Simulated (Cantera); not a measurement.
## Thermodynamics of silicon carbide growth, feed SiHCl3 + CH4 + H2

A closed system holds: 1 mol SiHCl3, a varied amount of CH4, 1 mol H2, equilibrated at 6.40 mbar.

Method: chemical equilibrium by Gibbs-energy minimisation in Cantera with the NASA 1993 tables (ideal gas, pure condensed phases). Candidate condensed phases: C, C6H6, C7H8, C8H18, Si, SiC; 109 gas species. Mutual solubility and eutectic melting of coexisting phases are not modelled. The tables' values for SiCl3 are old estimates. Equilibrium is a limit: real reactors are often held back by kinetics, nucleation or transport.

Stable condensed phases:

```
T in °C \ n(CH4) in mol
         0.028 0.044 0.069  0.11  0.17  0.26  0.41  0.65
   1700      A     A     A     A     A     A     A     B
   1600      A     A     A     A     A     A     A     A
   1500      A     A     A     A     A     A     A     A
   1400      A     A     A     A     A     A     A     A
   1300      A     A     A     A     A     A     A     A
   1200      A     A     A     A     A     A     A     A
   1100      A     A     A     A     A     A     A     A
   1000      C     C     C     A     A     A     A     A
    900      C     C     C     C     C     A     A     A
```

A: SiC; B: C + SiC; C: Si + SiC.
